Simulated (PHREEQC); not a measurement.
2.3 g of hydrous ferric oxide (600 m²/g; 0.2 weak and 0.005 strong sites per Fe, Dzombak-Morel constants, diffuse double layer) in 1 kg of water with 0.1 mol/kgw of an inert sodium salt and 16 mmol/kgw SrCl2, at 25 °C; the pH is set by adding NaOH or the inert anion's acid. O2 is buffered at 0.21 atm. CO2 from the air is kept out. Nothing may precipitate in this run.

Base run: PHREEQC, ion-association model, wateq4f.dat. Each further column changes one thing. The table gives surface potential ψ (mV).

```json
[
 {"pH": "3", "base": "143", "background salt from 0.1 to 0.01 mol/kgw": "165", "oxide from 2.3 to 12 g/kgw": "141", "0.0011 mol/kgw CuCl2 added": "142"},
 {"pH": "3.67", "base": "141", "background salt from 0.1 to 0.01 mol/kgw": "161", "oxide from 2.3 to 12 g/kgw": "139", "0.0011 mol/kgw CuCl2 added": "140"},
 {"pH": "4.33", "base": "134", "background salt from 0.1 to 0.01 mol/kgw": "150", "oxide from 2.3 to 12 g/kgw": "133", "0.0011 mol/kgw CuCl2 added": "134"},
 {"pH": "5.67", "base": "101", "background salt from 0.1 to 0.01 mol/kgw": "111", "oxide from 2.3 to 12 g/kgw": "101", "0.0011 mol/kgw CuCl2 added": "107"},
 {"pH": "6.33", "base": "79", "background salt from 0.1 to 0.01 mol/kgw": "86", "oxide from 2.3 to 12 g/kgw": "79", "0.0011 mol/kgw CuCl2 added": "88"},
 {"pH": "7", "base": "54", "background salt from 0.1 to 0.01 mol/kgw": "59", "oxide from 2.3 to 12 g/kgw": "54", "0.0011 mol/kgw CuCl2 added": "66"},
 {"pH": "7.67", "base": "26", "background salt from 0.1 to 0.01 mol/kgw": "29", "oxide from 2.3 to 12 g/kgw": "26", "0.0011 mol/kgw CuCl2 added": "42"},
 {"pH": "8.33", "base": "8", "background salt from 0.1 to 0.01 mol/kgw": "10", "oxide from 2.3 to 12 g/kgw": "6", "0.0011 mol/kgw CuCl2 added": "22"},
 {"pH": "9.67", "base": "2", "background salt from 0.1 to 0.01 mol/kgw": "5", "oxide from 2.3 to 12 g/kgw": "-11", "0.0011 mol/kgw CuCl2 added": "8"},
 {"pH": "10.33", "base": "2", "background salt from 0.1 to 0.01 mol/kgw": "5", "oxide from 2.3 to 12 g/kgw": "-16", "0.0011 mol/kgw CuCl2 added": "4"},
 {"pH": "11", "base": "1", "background salt from 0.1 to 0.01 mol/kgw": "4", "oxide from 2.3 to 12 g/kgw": "-24", "0.0011 mol/kgw CuCl2 added": "1"}
]
```

The oxide is taken as insoluble; below pH 4 it would dissolve. In at least one series the solution becomes supersaturated in solids that the run did not let form, among them Tenorite, Atacamite. The database's constant for dissolved Cu(OH)2 is higher than later reviews accept.
